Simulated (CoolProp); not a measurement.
The numbers come from the reference Helmholtz-energy equation of state, Akasaka 2012 in CoolProp.

Problem. Give the vapour pressure (kPa), liquid density (kg/m³), vapour density (kg/m³) of saturated CF3OCH3 (HFE-143m) at 56.45 °C.

Solution. 
```json
[
 {"T (°C)": "56.45", "p (kPa)": "1310", "liquid density (kg/m³)": "973", "vapour density (kg/m³)": "65.7"}
]
```
